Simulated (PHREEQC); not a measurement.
PHREEQC input (ion-association model, phreeqc.dat):

```
SOLUTION 1
  temp 30
  units mol/kgw
  pH 7 charge
  Si 3.8e-05
  F 0.000228
  N(-3) 7.6e-05
  Cl 0.044
END
```

Output (species under 1e-10 mol/kgw left out):

```
Initial solution 1.

-----------------------------Solution composition------------------------------

	Elements           Molality       Moles

	Cl                4.400e-02   4.400e-02
	F                 2.280e-04   2.280e-04
	N(-3)             7.600e-05   7.600e-05
	Si                3.800e-05   3.800e-05

----------------------------Description of solution----------------------------

                                       pH  =   1.424      Charge balance
                                       pe  =   4.000
    Specific Conductance (µS/cm,  30°C)  = 18297
                        Density (g/cm³)  =   0.99644
                               Volume (L)  =   1.00519
                        Activity of water  =   0.998
                 Ionic strength (mol/kgw)  =   4.400e-02
                       Mass of water (kg)  =   1.000e+00
                 Total alkalinity (eq/kg)  =  -4.415e-02
                       Temperature (°C)  =  30.00
                  Electrical balance (eq)  =  -1.221e-14
 Percent error, 100*(Cat-|An|)/(Cat+|An|)  =  -0.00
                               Iterations  =   9
                                  Total H  = 1.110570e+02
                                  Total O  = 5.550637e+01

----------------------------Distribution of species----------------------------

                                               Log       Log       Log    mole V
   Species          Molality    Activity  Molality  Activity     Gamma  cm³/mol

   H+              4.393e-02   3.769e-02    -1.357    -1.424    -0.067      0.00
   H2O             5.551e+01   9.985e-01     1.744    -0.001     0.000     18.09
Cl            4.400e-02
   Cl-             4.400e-02   3.613e-02    -1.357    -1.442    -0.086     18.36
F             2.280e-04
   HF              2.235e-04   2.258e-04    -3.651    -3.646     0.004     12.71
   F-              4.456e-06   3.648e-06    -5.351    -5.438    -0.087     -1.11
   HF2-            3.960e-09   3.276e-09    -8.402    -8.485    -0.082     22.43
N(-3)         7.600e-05
   NH4+            7.600e-05   6.149e-05    -4.119    -4.211    -0.092     18.24
Si            3.800e-05
   H4SiO4          3.800e-05   3.839e-05    -4.420    -4.416     0.004     51.69

------------------------------Saturation indices-------------------------------

  Phase               SI** log IAP   log K(303 K,   1 atm)

  Chalcedony       -0.92     -4.41   -3.49  SiO2
  H2(g)           -10.91    -14.02   -3.11  H2
  H2O(g)           -1.38     -0.00    1.38  H2O
  NH3(g)          -13.57    -11.88    1.69  NH3
  O2(g)           -59.83    -62.76   -2.93  O2
  Quartz           -0.51     -4.41   -3.91  SiO2
  SiO2(a)          -1.74     -4.41   -2.67  SiO2

**For a gas, SI = log10(fugacity). Fugacity = pressure * phi / 1 atm.
  For ideal gases, phi = 1.
```

This is a speciation only: nothing precipitates in the calculation. SiF6-2 is the database's only silicon fluoride. Rows of some solids may be left out of the saturation table. The pe isn't typed and stays at its default of 4, so the indices of metals, sulfur and redox gases mean little.
